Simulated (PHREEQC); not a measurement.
Part of a PHREEQC output (ion-association model, phreeqc.dat) (species under 1e-09 mol/kgw left out):

```
Initial solution 1.

-----------------------------Solution composition------------------------------

	Elements           Molality       Moles

	B                 7.800e-04   7.800e-04
	Cl                4.700e-05   4.700e-05
	Cu(2)             3.800e-03   3.800e-03
	S(6)              3.800e-03   3.800e-03

----------------------------Description of solution----------------------------

                                       pH  =   4.440      Charge balance
                                       pe  =   4.000
    Specific Conductance (µS/cm,  65°C)  = 1409
                        Density (g/cm³)  =   0.98117
                               Volume (L)  =   1.01986
                        Activity of water  =   1.000
                 Ionic strength (mol/kgw)  =   1.169e-02
                       Mass of water (kg)  =   1.000e+00
                 Total alkalinity (eq/kg)  =  -4.700e-05
                       Temperature (°C)  =  65.00
                  Electrical balance (eq)  =   7.433e-12
 Percent error, 100*(Cat-|An|)/(Cat+|An|)  =   0.00
                               Iterations  =   8
                                  Total H  = 1.110148e+02
                                  Total O  = 5.552377e+01

----------------------------Distribution of species----------------------------

                                               Log       Log       Log    mole V
   Species          Molality    Activity  Molality  Activity     Gamma  cm³/mol

   H+              4.030e-05   3.633e-05    -4.395    -4.440    -0.045      0.00
   OH-             3.907e-09   3.459e-09    -8.408    -8.461    -0.053     -3.96
   H2O             5.551e+01   9.999e-01     1.744    -0.000     0.000     18.37
B             7.800e-04
   H3BO3           7.800e-04   7.821e-04    -3.108    -3.107     0.001     41.26
   H2BO3-          2.657e-08   2.358e-08    -7.576    -7.627    -0.052     (0)
Cl            4.700e-05
   Cl-             4.572e-05   4.051e-05    -4.340    -4.392    -0.053     18.03
   CuCl+           1.281e-06   1.136e-06    -5.893    -5.945    -0.052     -5.83
Cu(2)         3.800e-03
   Cu+2            2.909e-03   1.852e-03    -2.536    -2.732    -0.196    -27.32
   CuSO4           8.766e-04   8.790e-04    -3.057    -3.056     0.001     16.25
   Cu2(OH)2+2      6.086e-06   3.773e-06    -5.216    -5.423    -0.208     (0)
   CuCl+           1.281e-06   1.136e-06    -5.893    -5.945    -0.052     -5.83
   CuOH+           5.748e-07   5.098e-07    -6.240    -6.293    -0.052     (0)
   Cu(OH)2         2.924e-08   2.932e-08    -7.534    -7.533     0.001     (0)
S(6)          3.800e-03
   SO4-2           2.904e-03   1.822e-03    -2.537    -2.740    -0.203     16.27
   CuSO4           8.766e-04   8.790e-04    -3.057    -3.056     0.001     16.25
   HSO4-           1.954e-05   1.734e-05    -4.709    -4.761    -0.052     41.50

------------------------------Saturation indices-------------------------------

  Phase               SI** log IAP   log K(338 K,   1 atm)

  H2(g)           -17.04    -20.18   -3.14  H2
  H2O(g)           -0.61     -0.00    0.61  H2O
  O2(g)           -37.56    -40.63   -3.08  O2

**For a gas, SI = log10(fugacity). Fugacity = pressure * phi / 1 atm.
  For ideal gases, phi = 1.
```

Task: What share of the Cu does its main species hold, and what mean charge does dissolved Cu carry?

Result: Cu+2 holds 77 % of the Cu; over all its species the charge per Cu is 1.53.

Precipitation was switched off in this run. Constants without temperature data keep their 25 °C values here. Rows of some solids may be left out of the saturation table. The pe isn't typed and stays at its default of 4, so the indices of metals, sulfur and redox gases mean little. Solids whose constants lack an enthalpy keep their 25 °C log K in the table.
